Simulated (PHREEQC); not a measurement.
Part of a PHREEQC output (ion-association model, phreeqc.dat) (species under 1e-09 mol/kgw left out):

```
Initial solution 1.

-----------------------------Solution composition------------------------------

	Elements           Molality       Moles

	Cl                2.100e-04   2.100e-04
	K                 7.000e-02   7.000e-02
	Na                2.100e-04   2.100e-04
	P                 1.300e-01   1.300e-01

----------------------------Description of solution----------------------------

                                       pH  =   2.424      Charge balance
                                       pe  =   4.000
    Specific Conductance (µS/cm,  80°C)  = 19195
                        Density (g/cm³)  =   0.98164
                               Volume (L)  =   1.03441
                        Activity of water  =   0.997
                 Ionic strength (mol/kgw)  =   7.480e-02
                       Mass of water (kg)  =   1.000e+00
                 Total alkalinity (eq/kg)  =  -6.000e-02
                       Temperature (°C)  =  80.00
                           Pressure (atm)  = 10.00
                  Electrical balance (eq)  =   1.705e-11
 Percent error, 100*(Cat-|An|)/(Cat+|An|)  =   0.00
                               Iterations  =  11
                                  Total H  = 1.113324e+02
                                  Total O  = 5.602622e+01

----------------------------Distribution of species----------------------------

                                               Log       Log       Log    mole V
   Species          Molality    Activity  Molality  Activity     Gamma  cm³/mol

   H+              4.589e-03   3.771e-03    -2.338    -2.424    -0.085      0.00
   H2O             5.551e+01   9.965e-01     1.744    -0.002     0.000     18.53
Cl            2.100e-04
   Cl-             2.100e-04   1.609e-04    -3.678    -3.793    -0.116     17.73
K             7.000e-02
   K+              7.000e-02   5.349e-02    -1.155    -1.272    -0.117     10.24
   KHPO4-          1.664e-07   1.310e-07    -6.779    -6.883    -0.104     35.80
Na            2.100e-04
   Na+             2.100e-04   1.641e-04    -3.678    -3.785    -0.107      0.43
P             1.300e-01
   H2PO4-          7.458e-02   5.868e-02    -1.127    -1.231    -0.104     31.84
   H3PO4           5.541e-02   5.638e-02    -1.256    -1.249     0.007     49.02
   HPO4-2          3.379e-06   1.264e-06    -5.471    -5.898    -0.427      4.30
   KHPO4-          1.664e-07   1.310e-07    -6.779    -6.883    -0.104     35.80

------------------------------Saturation indices-------------------------------

  Phase               SI** log IAP   log K(353 K,  10 atm)

  H2(g)           -13.07    -16.20   -3.13  H2
  H2O(g)           -0.33     -0.00    0.33  H2O
  Halite           -9.19     -7.58    1.61  NaCl
  O2(g)           -41.89    -45.00   -3.11  O2
  Sylvite          -6.20     -5.07    1.13  KCl

**For a gas, SI = log10(fugacity). Fugacity = pressure * phi / 1 atm.
  For ideal gases, phi = 1.
```

Problem. What share of the P does its main species hold, and what mean charge does dissolved P carry?

Solution. H2PO4- holds 57 % of the P; over all its species the charge per P is -0.57.

This is a speciation only: nothing precipitates in the calculation. At this temperature some constants are extrapolated from 25 °C, and those without enthalpy data are left unchanged. Rows of some solids may be left out of the saturation table. The pe isn't typed and stays at its default of 4, so the indices of metals, sulfur and redox gases mean little. Solids whose constants lack an enthalpy keep their 25 °C log K in the table.
